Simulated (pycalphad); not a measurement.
An equivalent pycalphad script:

```python
from pycalphad import Database, equilibrium, calculate, variables as v
import numpy as np
db = Database('COST507.tdb')
comps = ['AL', 'N', 'VA']
phases = ['ALN', 'FCC_A1', 'GAS', 'LIQUID']
eq = equilibrium(db, comps, phases, {v.X('N'): 0.1958, v.T: np.arange(2900, 499, -75), v.P: 101325, v.N: 1}, output=['HM', 'SM'])
```

All values are pycalphad results on the COST 507 light-alloy database (1999) (1 atm), not direct measurements. The database dates from 1999; later assessments differ in places, in temperatures and in the compounds included. Amounts are mole fractions of atoms. Diffusion is slow at the low end, where real alloys seldom reach equilibrium.

Results at three of the temperatures:

```
T = 2825.00 K, P = 101325 Pa, N = 1 mol of atoms
G = -245171 J/mol, H = 314839 J/mol, S = 198.23 J/(mol K)  (SER reference)
chemical potentials (J/mol): Al -218059, N -356529
phase             fraction      x(Al)       x(N)
GAS                 1.0000     0.8042     0.1958
```

```
T = 2675.00 K, P = 101325 Pa, N = 1 mol of atoms
G = -221952 J/mol, H = 11360 J/mol, S = 87.22 J/(mol K)  (SER reference)
chemical potentials (J/mol): Al -196420, N -326816
phase             fraction      x(Al)       x(N)
LIQUID              0.6103     0.9984     0.0016
ALN                 0.3897     0.5000     0.5000
```

```
T = 2000.00 K, P = 101325 Pa, N = 1 mol of atoms
G = -165815 J/mol, H = -8413 J/mol, S = 78.70 J/(mol K)  (SER reference)
chemical potentials (J/mol): Al -128585, N -318728
phase             fraction      x(Al)       x(N)
LIQUID              0.6098     0.9989     0.0011
ALN                 0.3902     0.5000     0.5000
```

Changes of the phase set, refined by bisection:

| T (K) | phases above | phases below |
|---|---|---|
| 2770.0 | GAS | GAS + LIQUID |
| 2707.8 | GAS + LIQUID | ALN + LIQUID |
| 933.3 | ALN + LIQUID | ALN + FCC_A1 |

Database names, with the compositions (at.%) that they take in these runs: ALN: Al 50 N 50. FCC_A1 is fcc.
